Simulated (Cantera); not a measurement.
A perfectly stirred reactor is fed with 1.52 % C2H4, 3.24 % O2, 95.2 % N2, equivalence ratio 1.4, at 1580 Torr; it is held at 1275 K, and followed from long to short residence time.

Cantera simulation using GRI-Mech 3.0 (53 species, 325 reactions); the numbers are that mechanism's predictions, not measurements. GRI-Mech 3.0 was tuned for natural gas; its chemistry of ethylene as a main component is partial and can be far from experiment. The temperature is held fixed by assumption; the heat of reaction is taken as removed at once.

**Question.** Predict: x(C2H4) at τ = 1.00 s; x(O2) at τ = 1.00 s; x(H2O2) at τ = 1.00 s; x(NO) at τ = 1.00 s; x(HCO) at τ = 1.00 s; x(C2H4) at τ = 68.0 ms; x(O2) at τ = 68.0 ms; x(H2O2) at τ = 68.0 ms; x(NO) at τ = 68.0 ms; x(HCO) at τ = 68.0 ms.

**Answer.** 
| Quantity | Result |
|---|---|
| x(C2H4) at τ = 1.00 s | 0.000258 |
| x(O2) at τ = 1.00 s | 0.000680 |
| x(H2O2) at τ = 1.00 s | 3.04e-9 |
| x(NO) at τ = 1.00 s | 1.01e-8 |
| x(HCO) at τ = 1.00 s | 2.70e-9 |
| x(C2H4) at τ = 68.0 ms | 0.000605 |
| x(O2) at τ = 68.0 ms | 0.00241 |
| x(H2O2) at τ = 68.0 ms | 2.33e-8 |
| x(NO) at τ = 68.0 ms | 5.03e-8 |
| x(HCO) at τ = 68.0 ms | 3.78e-8 |
